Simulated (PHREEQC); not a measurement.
## Metal-bearing waste water: speciation

Dissolve 6.3 mmol/kgw ZnSO4, 40 mmol/kgw NiCl2 and 1.8 mmol/kgw NaCl at 80 °C. Closed to the air; pH follows from the charge balance.

Equilibrium calculation in PHREEQC: ion-association model, wateq4f.dat.

Give the saturation index SI = log(IAP/K) of Goslarite (ZnSO4:7H2O), Zincite(c) (ZnO), before anything precipitates. Which could form?

Goslarite -4.35; Zincite(c) -1.37. All of them are undersaturated. (pH 5.09.)

Away from 25 °C the constants follow the database's enthalpies or fits; those with neither stay at their 25 °C values.

A positive SI says that a solid can form, not how fast.
